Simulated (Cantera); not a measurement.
An adiabatic, constant-pressure homogeneous reactor starts with C2H4 : O2 : N2 = 1 : 2 : 7.52 (molar parts), equivalence ratio 1.5, at 1125 K and 1.00 atm.

Cantera simulation using GRI-Mech 3.0 (53 species, 325 reactions); the numbers are that mechanism's predictions, not measurements. GRI-Mech 3.0 was tuned for natural gas; its chemistry of ethylene as a main component is partial and can be far from experiment.

Predict: time of steepest temperature rise; temperature at 0.700 s; equilibrium temperature; x(O2) at 0.700 s; x(CO2) at 0.700 s; x(H2) at 0.700 s.


```json
{
 "time_of_steepest_temperature_rise": "4.01 ms",
 "temperature at 0.700 s": "2696 K",
 "equilibrium_temperature": "2696 K",
 "x(O2) at 0.700 s": "0.00115 (gas-phase equilibrium 0.00115)",
 "x(CO2) at 0.700 s": "0.0447 (gas-phase equilibrium 0.0447)",
 "x(H2) at 0.700 s": "0.0479 (gas-phase equilibrium 0.0479)"
}
```
